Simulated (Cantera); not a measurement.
An adiabatic, constant-pressure homogeneous reactor starts with 4.73 % C2H4, 20.0 % O2, 75.2 % N2, equivalence ratio 0.71, at 1250 K and 0.630 bar.

Computed with Cantera and GRI-Mech 3.0 (53 species, 325 reactions). GRI-Mech 3.0 was tuned for natural gas; its chemistry of ethylene as a main component is partial and can be far from experiment.

**Question.** Predict: time of steepest temperature rise; temperature at 3.00 s; equilibrium temperature; x(O2) at 3.00 s; x(H2) at 3.00 s; x(H2O2) at 3.00 s.

**Answer.** 
```json
{
  "time_of_steepest_temperature_rise": "0.243 ms",
  "temperature at 3.00 s": "2548 K",
  "equilibrium_temperature": "2548 K",
  "x(O2) at 3.00 s": "0.0566 (gas-phase equilibrium 0.0566)",
  "x(H2) at 3.00 s": "0.00328 (gas-phase equilibrium 0.00328)",
  "x(H2O2) at 3.00 s": "1.21e-7 (gas-phase equilibrium 1.21e-7)"
}
```
